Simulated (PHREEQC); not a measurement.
PHREEQC input (ion-association model, wateq4f.dat):

```
SOLUTION 1
  temp 25
  units mmol/kgw
  pH 7 charge
  S(6) 11
  Ni 11
  Cl 0.033
  Li 0.033
END
```

Output (species under 1e-10 mol/kgw left out):

```
Initial solution 1.

-----------------------------Solution composition------------------------------

	Elements           Molality       Moles

	Cl                3.300e-05   3.300e-05
	Li                3.300e-05   3.300e-05
	Ni                1.100e-02   1.100e-02
	S(6)              1.100e-02   1.100e-02

----------------------------Description of solution----------------------------

                                       pH  =   6.191      Charge balance
                                       pe  =   4.000
                        Activity of water  =   1.000
                 Ionic strength (mol/kgw)  =   3.127e-02
                       Mass of water (kg)  =   1.000e+00
                 Total alkalinity (eq/kg)  =  -5.081e-16
                       Temperature (°C)  =  25.00
                  Electrical balance (eq)  =  -2.717e-12
 Percent error, 100*(Cat-|An|)/(Cat+|An|)  =  -0.00
                               Iterations  =   4
                                  Total H  = 1.110124e+02
                                  Total O  = 5.555022e+01

----------------------------Distribution of species----------------------------

                                               Log       Log       Log    mole V
   Species          Molality    Activity  Molality  Activity     Gamma  cm³/mol

   H+              7.377e-07   6.437e-07    -6.132    -6.191    -0.059      0.00
   OH-             1.848e-08   1.555e-08    -7.733    -7.808    -0.075     (0)
   H2O             5.551e+01   9.997e-01     1.744    -0.000     0.000     18.07
Cl            3.300e-05
   Cl-             3.267e-05   2.752e-05    -4.486    -4.560    -0.074     (0)
   NiCl+           3.286e-07   2.785e-07    -6.483    -6.555    -0.072     (0)
Li            3.300e-05
   Li+             3.242e-05   2.779e-05    -4.489    -4.556    -0.067     (0)
   LiSO4-          5.827e-07   4.961e-07    -6.235    -6.304    -0.070     (0)
Ni            1.100e-02
   Ni+2            7.808e-03   4.028e-03    -2.107    -2.395    -0.287     (0)
   NiSO4           3.189e-03   3.212e-03    -2.496    -2.493     0.003     (0)
   Ni(SO4)2-2      1.367e-06   7.055e-07    -5.864    -6.151    -0.287     (0)
   NiOH+           1.019e-06   8.637e-07    -5.992    -6.064    -0.072     (0)
   NiCl+           3.286e-07   2.785e-07    -6.483    -6.555    -0.072     (0)
   Ni(OH)2         9.647e-10   9.717e-10    -9.016    -9.012     0.003     (0)
S(6)          1.100e-02
   SO4-2           7.807e-03   4.090e-03    -2.108    -2.388    -0.281     (0)
   NiSO4           3.189e-03   3.212e-03    -2.496    -2.493     0.003     (0)
   Ni(SO4)2-2      1.367e-06   7.055e-07    -5.864    -6.151    -0.287     (0)
   LiSO4-          5.827e-07   4.961e-07    -6.235    -6.304    -0.070     (0)
   HSO4-           3.017e-07   2.559e-07    -6.520    -6.592    -0.071     (0)

------------------------------Saturation indices-------------------------------

  Phase               SI** log IAP   log K(298 K,   1 atm)

  Bunsenite        -2.46      9.99   12.45  NiO
  H2(g)           -20.38    -23.53   -3.15  H2
  H2O(g)           -1.51     -0.00    1.51  H2O
  Morenosite       -2.42     -4.78   -2.36  NiSO4:7H2O
  Ni(OH)2          -0.81      9.99   10.80  Ni(OH)2
  Ni4(OH)6SO4      -6.82     25.18   32.00  Ni4(OH)6SO4
  O2(g)           -42.42    -45.31   -2.89  O2
  Retgersite       -2.74     -4.78   -2.04  NiSO4:6H2O

**For a gas, SI = log10(fugacity). Fugacity = pressure * phi / 1 atm.
  For ideal gases, phi = 1.
```

This is a speciation only: nothing precipitates in the calculation. Complexes and solids missing from the database can't appear. Rows of some solids may be left out of the saturation table. The pe isn't typed and stays at its default of 4, so the indices of metals, sulfur and redox gases mean little.
